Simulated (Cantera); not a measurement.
Mixture: 2.55 % C2H4, 25.5 % O2, 71.9 % N2, equivalence ratio 0.30, at 0.600 bar, adiabatic and at constant volume. Ignition delay is the time to a rise of 400 K.

Computed with Cantera and GRI-Mech 3.0 (53 species, 325 reactions). GRI-Mech 3.0 was tuned for natural gas; its chemistry of ethylene as a main component is partial and can be far from experiment.

Problem. Predict: delay at 1150 K; delay at 1225 K; delay at 1300 K; delay at 1375 K; delay at 1450 K; delay at 1525 K; delay at 1600 K; apparent activation energy between 1450 and 1600 K.

Solution. 
| Quantity | Result |
|---|---|
| delay at 1150 K | 0.700 ms |
| delay at 1225 K | 0.304 ms |
| delay at 1300 K | 0.178 ms |
| delay at 1375 K | 0.118 ms |
| delay at 1450 K | 84.1 µs |
| delay at 1525 K | 62.8 µs |
| delay at 1600 K | 48.5 µs |
| apparent activation energy between 1450 and 1600 K | 71 kJ/mol |
